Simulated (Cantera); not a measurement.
Cantera with NASA thermochemical tables; ideal gases at 1 bar, condensed phases pure. Values are per mole of reaction as written; species without (g) are pure solids or liquids, kept so even where they would boil at 1 bar.

CrN + 4 OH(g) ⇌ CrO3(g) + NO(g) + 4 H(g)

```tsv
T (K)	ΔH° (kJ)	ΔS° (J/K)	ΔG° (kJ)	log10 K
300	630.3	163.6	581.2	-101.19
848	?	?	?	?
898	639.8	179.0	479.1	-27.87
948	?	?	?	?
998	641.9	181.2	461.1	-24.13
1048	642.9	182.2	452.0	-22.53
1098	643.8	183.0	442.9	-21.07
1148	644.7	183.9	433.7	-19.73
1198	?	?	?	?
```

Fill in the missing entries.


- 848, ΔH° (kJ): 638.8
- 848, ΔS° (J/K): 177.8
- 848, ΔG° (kJ): 488.0
- 848, log10 K: -30.06
- 948, ΔH° (kJ): 640.9
- 948, ΔS° (J/K): 180.2
- 948, ΔG° (kJ): 470.1
- 948, log10 K: -25.90
- 1198, ΔH° (kJ): 645.6
- 1198, ΔS° (J/K): 184.6
- 1198, ΔG° (kJ): 424.5
- 1198, log10 K: -18.51
